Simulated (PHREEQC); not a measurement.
Part of a PHREEQC output (ion-association model, phreeqc.dat) (species under 1e-09 mol/kgw left out):

```
Initial solution 1.

-----------------------------Solution composition------------------------------

	Elements           Molality       Moles

	Cl                4.754e-01   4.754e-01
	Cu(2)             2.700e-03   2.700e-03
	K                 2.500e-01   2.500e-01
	N(5)              4.900e-02   4.900e-02
	Na                2.200e-01   2.200e-01

----------------------------Description of solution----------------------------

                                       pH  =   1.427      Charge balance
                                       pe  =   4.000
    Specific Conductance (µS/cm,  25°C)  = 60940
                        Density (g/cm³)  =   1.01911
                               Volume (L)  =   1.01554
                        Activity of water  =   0.982
                 Ionic strength (mol/kgw)  =   5.257e-01
                       Mass of water (kg)  =   1.000e+00
                 Total alkalinity (eq/kg)  =  -4.900e-02
                       Temperature (°C)  =  25.00
                  Electrical balance (eq)  =   3.924e-14
 Percent error, 100*(Cat-|An|)/(Cat+|An|)  =   0.00
                               Iterations  =   8
                                  Total H  = 1.110614e+02
                                  Total O  = 5.565322e+01

----------------------------Distribution of species----------------------------

                                               Log       Log       Log    mole V
   Species          Molality    Activity  Molality  Activity     Gamma  cm³/mol

   H+              4.900e-02   3.737e-02    -1.310    -1.427    -0.118      0.00
   H2O             5.551e+01   9.822e-01     1.744    -0.008     0.000     18.07
Cl            4.754e-01
   Cl-             4.746e-01   3.069e-01    -0.324    -0.513    -0.189     18.71
   CuCl+           6.315e-04   4.083e-04    -3.200    -3.389    -0.189      1.67
   CuCl2           5.962e-05   6.729e-05    -4.225    -4.172     0.053     31.02
   CuCl3-          1.133e-07   7.327e-08    -6.946    -7.135    -0.189     (0)
Cu(2)         2.700e-03
   Cu+2            2.009e-03   4.943e-04    -2.697    -3.306    -0.609    -25.42
   CuCl+           6.315e-04   4.083e-04    -3.200    -3.389    -0.189      1.67
   CuCl2           5.962e-05   6.729e-05    -4.225    -4.172     0.053     31.02
   CuCl3-          1.133e-07   7.327e-08    -6.946    -7.135    -0.189     (0)
K             2.500e-01
   K+              2.500e-01   1.600e-01    -0.602    -0.796    -0.194      9.58
N(5)          4.900e-02
   NO3-            4.900e-02   2.982e-02    -1.310    -1.525    -0.216     30.19
Na            2.200e-01
   Na+             2.200e-01   1.578e-01    -0.658    -0.802    -0.144     -0.61

------------------------------Saturation indices-------------------------------

  Phase               SI** log IAP   log K(298 K,   1 atm)

  H2(g)           -10.90    -14.00   -3.10  H2
  H2O(g)           -1.51     -0.01    1.50  H2O
  Halite           -2.89     -1.32    1.57  NaCl
  O2(g)           -61.49    -64.39   -2.89  O2
  Sylvite          -2.21     -1.31    0.90  KCl

**For a gas, SI = log10(fugacity). Fugacity = pressure * phi / 1 atm.
  For ideal gases, phi = 1.
```

Problem. What share of the Cu does its main species hold, and what mean charge does dissolved Cu carry?

Solution. Cu+2 holds 74 % of the Cu; over all its species the charge per Cu is 1.72.

Precipitation was switched off in this run. Species that the database lacks are ignored. Rows of some solids may be left out of the saturation table. The pe isn't typed and stays at its default of 4, so the indices of metals, sulfur and redox gases mean little.
